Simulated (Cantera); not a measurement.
A closed system holds: 1 mol Ti(NMe₂)₄, 4.6 mol CH₄, 1.6 mol H₂.

Cantera equilibrium calculation (NASA polynomials, part measured and part estimated; ideal gas, pure solids and liquids). Candidate condensed phases: C, C₆H₆, C₇H₈, C₈H₁₈, Ti, TiC, TiN; 93 gas species. The feed counts by its element totals alone. Mutual solubility and eutectic melting of coexisting phases are not modelled. TiN, TiC: taken at fixed stoichiometry. Condensed phases not in the tables: solid solutions among these carbides, nitrides and lower oxides. Equilibrium is a limit: real reactors are often held back by kinetics, nucleation or transport.

**Question.** What condenses at these points (T in K, P in Pa): (2000, 10000); (1300, 320); (1300, 1000); (1300, 100000); (1800, 32000); (2100, 100000)?

**Answer.** 
```json
[
 {"T (K)": "2000", "P in Pa": "10000", "condensed phases": "C + TiC", "Ti condensed (%)": "100.0"},
 {"T (K)": "1300", "P in Pa": "320", "condensed phases": "C + TiC + TiN", "Ti condensed (%)": "100.0"},
 {"T (K)": "1300", "P in Pa": "1000", "condensed phases": "C + TiN", "Ti condensed (%)": "100.0"},
 {"T (K)": "1300", "P in Pa": "100000", "condensed phases": "C + TiN", "Ti condensed (%)": "100.0"},
 {"T (K)": "1800", "P in Pa": "32000", "condensed phases": "C + TiC", "Ti condensed (%)": "100.0"},
 {"T (K)": "2100", "P in Pa": "100000", "condensed phases": "C + TiC", "Ti condensed (%)": "100.0"}
]
```
